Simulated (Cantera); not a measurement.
Standard-state values (1 bar) from the NASA 1993 polynomials, evaluated with Cantera. Values are per mole of reaction as written; species without (g) are pure solids or liquids, kept so even where they would boil at 1 bar. TaC: taken at fixed stoichiometry.

3 CH₃OH(g) + 5 O₃(g) + 9 TaC = 9 TaO₂(g) + 6 C₂H₂(g), with ΔH° = 752.4 kJ and ΔS° = 1432.0 J/K at 300 K.

Problem. How far is the shortcut ΔG° ≈ ΔH°(300 K) − T·ΔS°(300 K) from the full temperature-dependent value at 525, 600, 675, 750, 825, 900, 975, 1050 K?

Solution. 
```json
[
 {"T (K)": "525", "shortcut (kJ)": "0.6", "full (kJ)": "1.3", "difference (kJ)": "-0.8", "difference in log10 K": "0.07"},
 {"T (K)": "600", "shortcut (kJ)": "-106.9", "full (kJ)": "-105.2", "difference (kJ)": "-1.7", "difference in log10 K": "0.15"},
 {"T (K)": "675", "shortcut (kJ)": "-214.3", "full (kJ)": "-211.1", "difference (kJ)": "-3.1", "difference in log10 K": "0.24"},
 {"T (K)": "750", "shortcut (kJ)": "-321.7", "full (kJ)": "-316.5", "difference (kJ)": "-5.1", "difference in log10 K": "0.36"},
 {"T (K)": "825", "shortcut (kJ)": "-429.1", "full (kJ)": "-421.4", "difference (kJ)": "-7.7", "difference in log10 K": "0.48"},
 {"T (K)": "900", "shortcut (kJ)": "-536.5", "full (kJ)": "-525.7", "difference (kJ)": "-10.7", "difference in log10 K": "0.62"},
 {"T (K)": "975", "shortcut (kJ)": "-643.9", "full (kJ)": "-629.5", "difference (kJ)": "-14.4", "difference in log10 K": "0.77"},
 {"T (K)": "1050", "shortcut (kJ)": "-751.3", "full (kJ)": "-732.7", "difference (kJ)": "-18.6", "difference in log10 K": "0.92"}
]
```
The shortcut ignores the heat-capacity change of the reaction.
